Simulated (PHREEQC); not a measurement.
PHREEQC input (ion-association model, phreeqc.dat):

```
SOLUTION 1
  temp 30
  units mol/kgw
  pH 7 charge
  F 0.2691
  N(-3) 0.099
  Si 0.035
  C(4) 1 CO2(g) 0
END
```

Output (species under 1e-12 mol/kgw left out):

```
Initial solution 1.

-----------------------------Solution composition------------------------------

	Elements           Molality       Moles

	C(4)              2.887e-02   2.887e-02  Equilibrium with CO2(g)
	F                 2.691e-01   2.691e-01
	N(-3)             9.900e-02   9.900e-02
	Si                3.500e-02   3.500e-02

----------------------------Description of solution----------------------------

                                       pH  =   3.084      Charge balance
                                       pe  =   4.000
    Specific Conductance (µS/cm,  30°C)  = 8366
                        Density (g/cm³)  =   1.00007
                               Volume (L)  =   1.00911
                        Activity of water  =   0.996
                 Ionic strength (mol/kgw)  =   1.350e-01
                       Mass of water (kg)  =   1.000e+00
                 Total alkalinity (eq/kg)  =  -1.701e-01
                       Total CO2 (mol/kg)  =   2.887e-02
                       Temperature (°C)  =  30.00
                  Electrical balance (eq)  =  -2.589e-11
 Percent error, 100*(Cat-|An|)/(Cat+|An|)  =  -0.00
                               Iterations  =  10
                                  Total H  = 1.114386e+02
                                  Total O  = 5.556398e+01

----------------------------Distribution of species----------------------------

                                               Log       Log       Log    mole V
   Species          Molality    Activity  Molality  Activity     Gamma  cm³/mol

   H+              1.016e-03   8.248e-04    -2.993    -3.084    -0.091      0.00
   OH-             2.407e-11   1.773e-11   -10.618   -10.751    -0.133     -3.47
   H2O             5.551e+01   9.963e-01     1.744    -0.002     0.000     18.09
C(4)          2.887e-02
   CO2             2.881e-02   2.972e-02    -1.540    -1.527     0.014     34.68
   HCO3-           2.194e-05   1.686e-05    -4.659    -4.773    -0.114     25.63
   (CO2)2          1.845e-05   1.904e-05    -4.734    -4.720     0.014     69.35
   CO3-2           3.020e-12   1.054e-12   -11.520   -11.977    -0.457     -3.63
F             2.691e-01
   SiF6-2          3.500e-02   1.183e-02    -1.456    -1.927    -0.471     44.15
   F-              2.717e-02   2.001e-02    -1.566    -1.699    -0.133     -0.96
   HF              2.628e-02   2.711e-02    -1.580    -1.567     0.014     12.71
   HF2-            2.827e-03   2.157e-03    -2.549    -2.666    -0.117     22.59
N(-3)         9.900e-02
   NH4+            9.900e-02   7.087e-02    -1.004    -1.150    -0.145     18.34
   NH3             6.716e-08   6.929e-08    -7.173    -7.159     0.014     24.59
Si            3.500e-02
   SiF6-2          3.500e-02   1.183e-02    -1.456    -1.927    -0.471     44.15
   H4SiO4          3.950e-10   4.074e-10    -9.403    -9.390     0.014     51.69

------------------------------Saturation indices-------------------------------

  Phase               SI** log IAP   log K(303 K,   1 atm)

  Chalcedony       -5.89     -9.39   -3.49  SiO2
  CO2(g)           -0.00     -1.53   -1.52  CO2	 Pressure   1.0 atm, phi 0.995
  H2(g)           -14.23    -17.34   -3.11  H2
  H2O(g)           -1.38     -0.00    1.38  H2O
  NH3(g)           -8.85     -7.16    1.69  NH3
  O2(g)           -53.19    -56.12   -2.93  O2
  Quartz           -5.48     -9.39   -3.91  SiO2
  SiO2(a)          -6.72     -9.39   -2.67  SiO2

**For a gas, SI = log10(fugacity). Fugacity = pressure * phi / 1 atm.
  For ideal gases, phi = 1.
```

No solid was allowed to form. Carbamate, which ammonia and carbonate form, is missing from the database. SiF6-2 is the database's only silicon fluoride. Rows of some solids may be left out of the saturation table. The pe isn't typed and stays at its default of 4, so the indices of metals, sulfur and redox gases mean little. The printed conductance leaves out ions that have no diffusion coefficient in the database.
